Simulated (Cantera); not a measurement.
Cantera run:

```python
import numpy as np
import cantera as ct

gas_names = """
    NO NO2
""".split()
cond_names = """
    Cr2O3(s) Cr2O3(L) CrN(s)
""".split()


# ... load() reads the species with a 1 bar reference pressure and builds the phases ...
species = {s.name: s for s in load("nasa_gas.yaml", gas_names) + load("nasa_condensed.yaml", cond_names)}
# Each term lists the table entries of one substance; the one whose range holds T is used.
reactions = {
    'Cr2O3 + 7 NO(g) = 2 CrN + 5 NO2(g)':
        [(-1, ['Cr2O3(s)', 'Cr2O3(L)']), (-7, ['NO']), (2, ['CrN(s)']), (5, ['NO2'])],
}


def pick(names, T):
    return next(species[n] for n in names if species[n].thermo.min_temp <= T <= species[n].thermo.max_temp)


results = []
for label, terms in reactions.items():
    print(label)
    print("     T/K   dH/kJ  dS/(J/K)   dG/kJ   log10 K")
    for T in [1275, 1350, 1425, 1500, 1575]:
        used = [(nu, pick(names, T)) for nu, names in terms]
        dH = sum(nu * s.thermo.h(T) for nu, s in used) / 1e6
        dS = sum(nu * s.thermo.s(T) for nu, s in used) / 1e3
        dG = dH - T * dS / 1e3
        logK = -dG * 1e6 / (ct.gas_constant * T * np.log(10))
        results.append((label, T, dH, dS, dG, logK, [s.name for _, s in used]))
        print(f"{T:8g} {dH:8.1f} {dS:8.1f} {dG:8.1f} {logK:8.2f}")
```

Output:

```
Cr2O3 + 7 NO(g) = 2 CrN + 5 NO2(g)
     T/K   dH/kJ  dS/(J/K)   dG/kJ   log10 K
    1275    429.2   -292.8    802.5   -32.88
    1350    429.9   -292.2    824.4   -31.90
    1425    430.7   -291.7    846.3   -31.02
    1500    431.5   -291.1    868.2   -30.23
    1575    432.4   -290.5    890.0   -29.51
```

Source: NASA polynomial tables (part measured, part estimated), evaluated in Cantera. Condensed species are held in their standard states even where they would react or evaporate.
